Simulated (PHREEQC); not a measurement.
PHREEQC input (ion-association model, phreeqc.dat):

```
SOLUTION 1
  temp 26
  units mol/kgw
  pH 7 charge
  N(5) 0.002
  Pb 0.001
  Cl 0.024716
  Zn 0.011
  Na 1.6e-05
END
```

Output:

```
Initial solution 1.

-----------------------------Solution composition------------------------------

	Elements           Molality       Moles

	Cl                2.472e-02   2.472e-02
	N(5)              2.000e-03   2.000e-03
	Na                1.600e-05   1.600e-05
	Pb                1.000e-03   1.000e-03
	Zn                1.100e-02   1.100e-02

----------------------------Description of solution----------------------------

                                       pH  =   2.631      Charge balance
                                       pe  =   4.000
    Specific Conductance (µS/cm,  26°C)  = 3624
                        Density (g/cm³)  =   0.99849
                               Volume (L)  =   1.00345
                        Activity of water  =   0.999
                 Ionic strength (mol/kgw)  =   3.730e-02
                       Mass of water (kg)  =   1.000e+00
                 Total alkalinity (eq/kg)  =  -2.700e-03
                       Temperature (°C)  =  26.00
                  Electrical balance (eq)  =   1.867e-13
 Percent error, 100*(Cat-|An|)/(Cat+|An|)  =   0.00
                               Iterations  =   7
                                  Total H  = 1.110151e+02
                                  Total O  = 5.551222e+01

----------------------------Distribution of species----------------------------

                                               Log       Log       Log    mole V
   Species          Molality    Activity  Molality  Activity     Gamma  cm³/mol

   H+              2.700e-03   2.337e-03    -2.569    -2.631    -0.063      0.00
   OH-             5.624e-12   4.670e-12   -11.250   -11.331    -0.081     -3.88
   H2O             5.551e+01   9.993e-01     1.744    -0.000     0.000     18.07
Cl            2.472e-02
   Cl-             2.401e-02   1.999e-02    -1.620    -1.699    -0.080     18.25
   ZnCl+           3.595e-04   2.999e-04    -3.444    -3.523    -0.079    -12.95
   PbCl+           3.182e-04   2.665e-04    -3.497    -3.574    -0.077      8.09
   PbCl2           8.217e-06   8.288e-06    -5.085    -5.082     0.004     35.05
   ZnCl2           6.249e-06   6.303e-06    -5.204    -5.200     0.004    100.10
   ZnCl3-          1.705e-07   1.422e-07    -6.768    -6.847    -0.079     16.95
   PbCl3-          1.581e-07   1.324e-07    -6.801    -6.878    -0.077     66.22
   ZnCl4-2         2.863e-09   1.436e-09    -8.543    -8.843    -0.300    146.03
   PbCl4-2         2.594e-09   1.277e-09    -8.586    -8.894    -0.308    102.12
   ZnOHCl          1.497e-09   1.510e-09    -8.825    -8.821     0.004     (0)
H(0)          7.588e-17
   H2              3.794e-17   3.827e-17   -16.421   -16.417     0.004     28.60
N(5)          2.000e-03
   NO3-            1.991e-03   1.645e-03    -2.701    -2.784    -0.083     29.74
   PbNO3+          9.490e-06   7.948e-06    -5.023    -5.100    -0.077     (0)
Na            1.600e-05
   Na+             1.600e-05   1.345e-05    -4.796    -4.871    -0.075     -1.20
   NaOH            6.229e-27   6.283e-27   -26.206   -26.202     0.004     (0)
O(0)          0.000e+00
   O2              0.000e+00   0.000e+00   -59.228   -59.225     0.004     30.48
Pb            1.000e-03
   Pb+2            6.639e-04   3.267e-04    -3.178    -3.486    -0.308    -15.10
   PbCl+           3.182e-04   2.665e-04    -3.497    -3.574    -0.077      8.09
   PbNO3+          9.490e-06   7.948e-06    -5.023    -5.100    -0.077     (0)
   PbCl2           8.217e-06   8.288e-06    -5.085    -5.082     0.004     35.05
   PbCl3-          1.581e-07   1.324e-07    -6.801    -6.878    -0.077     66.22
   PbOH+           3.253e-09   2.725e-09    -8.488    -8.565    -0.077     (0)
   PbCl4-2         2.594e-09   1.277e-09    -8.586    -8.894    -0.308    102.12
   Pb2OH+3         9.825e-11   1.993e-11   -10.008   -10.700    -0.693     (0)
   Pb(OH)2         4.495e-16   4.534e-16   -15.347   -15.344     0.004     (0)
   Pb3(OH)4+2      3.630e-24   1.787e-24   -23.440   -23.748    -0.308     (0)
   Pb(OH)3-        2.658e-24   2.226e-24   -23.575   -23.652    -0.077     (0)
   Pb(OH)4-2       4.432e-33   2.181e-33   -32.353   -32.661    -0.308     (0)
Zn            1.100e-02
   Zn+2            1.063e-02   5.335e-03    -1.973    -2.273    -0.300    -24.98
   ZnCl+           3.595e-04   2.999e-04    -3.444    -3.523    -0.079    -12.95
   ZnCl2           6.249e-06   6.303e-06    -5.204    -5.200     0.004    100.10
   ZnCl3-          1.705e-07   1.422e-07    -6.768    -6.847    -0.079     16.95
   ZnOH+           3.221e-09   2.698e-09    -8.492    -8.569    -0.077     (0)
   ZnCl4-2         2.863e-09   1.436e-09    -8.543    -8.843    -0.300    146.03
   ZnOHCl          1.497e-09   1.510e-09    -8.825    -8.821     0.004     (0)
   Zn(OH)2         1.218e-14   1.228e-14   -13.914   -13.911     0.004     (0)
   Zn(OH)3-        1.984e-23   1.661e-23   -22.703   -22.780    -0.077     (0)
   Zn(OH)4-2       2.289e-33   1.126e-33   -32.640   -32.948    -0.308     (0)

------------------------------Saturation indices-------------------------------

  Phase               SI** log IAP   log K(299 K,   1 atm)

  H2(g)           -13.31    -16.42   -3.10  H2
  H2O(g)           -1.48     -0.00    1.48  H2O
  Halite           -8.14     -6.57    1.57  NaCl
  O2(g)           -56.33    -59.22   -2.90  O2
  Pb(OH)2          -6.34      1.78    8.12  Pb(OH)2
  Zn(OH)2(e)       -8.51      2.99   11.50  Zn(OH)2

**For a gas, SI = log10(fugacity). Fugacity = pressure * phi / 1 atm.
  For ideal gases, phi = 1.
```

Precipitation was switched off in this run. Complexes and solids missing from the database can't appear. Rows of some solids may be left out of the saturation table. The pe isn't typed and stays at its default of 4, so the indices of metals, sulfur and redox gases mean little.
